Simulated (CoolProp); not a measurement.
The fluid at 390.96 K and 0.292 MPa expands adiabatically to 0.051 MPa with isentropic efficiency 1. The same conditions are run with several fluids, on thermodynamics alone (safety and materials aside).

Model: reference Helmholtz-energy equation of state of each fluid (ethane: Bücker 2006; propylene: Lemmon 2013; R1224YDZ: Akasaka 2023; R1234ze(Z): Akasaka 2019; sulfur dioxide: Gao 2016), in CoolProp.

| fluid | work (kJ/kg) | final temperature (K) | final density (kg/m³) |
|---|---|---|---|
| ethane | 167 | (withheld) | 0.608 |
| propylene | 121 | 319.7 | (withheld) |
| R1224YDZ | (withheld) | (withheld) | 2.65 |
| R1234ze(Z) | (withheld) | 339.7 | 2.08 |
| sulfur dioxide | (withheld) | (withheld) | 1.45 |

### Question
What belongs in the gaps?

### Answer

- ethane, final temperature (K): 304.4
- propylene, final density (kg/m³): 0.812
- R1224YDZ, work (kJ/kg): 35.2
- R1224YDZ, final temperature (K): 347.9
- R1234ze(Z), work (kJ/kg): 45.3
- sulfur dioxide, work (kJ/kg): 73.6
- sulfur dioxide, final temperature (K): 273.8
